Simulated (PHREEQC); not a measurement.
Make-up at 25 °C: 7.9 mmol/kgw HCl, 0.073 mmol/kgw ZnSO4 and 5.7 mmol/kgw Fe2(SO4)3. Closed to the air; pH follows from the charge balance.

Model: ion-association model, wateq4f.dat, run in PHREEQC.

Question: Give the saturation index SI = log(IAP/K) of Goslarite (ZnSO4:7H2O), Hematite (Fe2O3), Fe(OH)3(a) (Fe(OH)3), Goethite (FeOOH), before anything precipitates. Which could form?

Answer: Goslarite -5.14; Hematite +10.29; Fe(OH)3(a) -1.75; Goethite +4.14. Supersaturated: Hematite, Goethite. (pH 2.24.)

A positive SI says that a solid can form, not how fast.
